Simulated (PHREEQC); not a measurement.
## Cooling-tower water: speciation

A made-up water analysis in mg/L, 25 °C, pH 6.29, pe 8.5: Na 211; K 44.4; Ca 188; Mg 67.5; Cl 116; S(6) as SO4 930; Alkalinity as HCO3 157; N(5) as NO3 3.75; Cd 11.7; Ba 2.75; Cu(2) 13.3; Br 1.21.

Valence states are taken as typed.

All values are PHREEQC results (ion-association model, wateq4f.dat), not measurements.

Each row changes one thing in this solution. This is a speciation only: nothing precipitates in the calculation.

```json
[
 {"case": "as made", "ionic strength (mol/kgw)": "0.0333", "SO4-2 (mol/kgw)": "0.00725", "Ca+2 (mol/kgw)": "0.00335", "HCO3- (mol/kgw)": "0.00234", "CO2 (mol/kgw)": "0.00228", "Mg+2 (mol/kgw)": "0.00188", "SI of Atacamite (Cu2(OH)3Cl)": "+0.22", "SI of Cu(OH)2 (Cu(OH)2)": "-0.43"},
 {"case": "Ca from 188 to 376 mg/L", "ionic strength (mol/kgw)": "0.0394", "SO4-2 (mol/kgw)": "0.00647", "Ca+2 (mol/kgw)": "0.00706", "HCO3- (mol/kgw)": "0.00229", "CO2 (mol/kgw)": "0.00221", "Mg+2 (mol/kgw)": "0.00200", "SI of Atacamite (Cu2(OH)3Cl)": "+0.24", "SI of Cu(OH)2 (Cu(OH)2)": "-0.42"},
 {"case": "pH from 6.29 to 5.79 at the same alkalinity", "ionic strength (mol/kgw)": "…", "SO4-2 (mol/kgw)": "0.00725", "Ca+2 (mol/kgw)": "0.00335", "HCO3- (mol/kgw)": "0.00239", "CO2 (mol/kgw)": "0.00737", "Mg+2 (mol/kgw)": "0.00188", "SI of Atacamite (Cu2(OH)3Cl)": "-1.13", "SI of Cu(OH)2 (Cu(OH)2)": "-1.36"},
 {"case": "all concentrations times 3 at the same typed pH", "ionic strength (mol/kgw)": "0.0905", "SO4-2 (mol/kgw)": "…", "Ca+2 (mol/kgw)": "…", "HCO3- (mol/kgw)": "0.00667", "CO2 (mol/kgw)": "0.00599", "Mg+2 (mol/kgw)": "…", "SI of Atacamite (Cu2(OH)3Cl)": "+1.01", "SI of Cu(OH)2 (Cu(OH)2)": "…"}
]
```

Fill in the missing entries.


- pH from 6.29 to 5.79 at the same alkalinity, ionic strength (mol/kgw): 0.0334
- all concentrations times 3 at the same typed pH, SO4-2 (mol/kgw): 0.0193
- all concentrations times 3 at the same typed pH, Ca+2 (mol/kgw): 0.00875
- all concentrations times 3 at the same typed pH, Mg+2 (mol/kgw): 0.00479
- all concentrations times 3 at the same typed pH, SI of Cu(OH)2 (Cu(OH)2): -0.26

Species that the database lacks are ignored. Some of these states are supersaturated (in Barite, Malachite, for instance).
